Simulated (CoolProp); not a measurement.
Vapour-liquid equilibrium of R134a (1) + CF3OCH3 (HFE-143m) (2) at 334.9 K; x and y are mole fractions of (1).

The numbers come from the multi-fluid Helmholtz-energy mixture model, Tillner-Roth 1994 and Akasaka 2012; pair parameters Bell 2016 in CoolProp.

**Question.** Give the bubble pressure and the first vapour's composition at x = 0.2, 0.575, 0.875. Is there an azeotrope?

**Answer.** x = 0.2: 1.554 MPa, y = 0.221; x = 0.575: 1.658 MPa, y = 0.599; x = 0.875: 1.727 MPa, y = 0.884. No azeotrope shows between x = 0.05 and 0.95.

Pair parameters are fitted to limited data, so mixtures are less certain than the pure fluids.
